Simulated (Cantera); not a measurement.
Silicon carbide growth: Si(CH3)4 + H2

Input: 1 mol Si(CH3)4, 3.6 mol H2.

Method: chemical equilibrium by Gibbs-energy minimisation in Cantera with the NASA 1993 tables (ideal gas, pure condensed phases). Candidate condensed phases: C, C6H6, C7H8, C8H18, Si, SiC; 87 gas species. Rates play no part.

Q: Map the stable condensed phases over T = 2023, 2048, 2073, 2098, 2123, 2148, 2173, 2198, 2223, 2248, 2273, 2298, 2323 K and P in Pa = 100, 200, 400, 790, 1600, 3200, 6300, 13000, 25000, 50000, 100000.

A: 
```
T in K \ P in Pa
            100    200    400    790   1600   3200   6300  13000  25000  50000 100000
   2323       A      A      B      B      B      B      B      B      B      B      B
   2298       A      B      B      B      B      B      B      B      B      B      B
   2273       A      B      B      B      B      B      B      B      B      B      B
   2248       A      B      B      B      B      B      B      B      B      B      B
   2223       B      B      B      B      B      B      B      B      B      B      B
   2198       B      B      B      B      B      B      B      B      B      B      B
   2173       B      B      B      B      B      B      B      B      B      B      B
   2148       B      B      B      B      B      B      B      B      B      B      B
   2123       B      B      B      B      B      B      B      B      B      B      B
   2098       B      B      B      B      B      B      B      B      B      B      B
   2073       B      B      B      B      B      B      B      B      B      B      B
   2048       B      B      B      B      B      B      B      B      B      B      B
   2023       B      B      B      B      B      B      B      B      B      B      B
```
A: C; B: C + SiC.
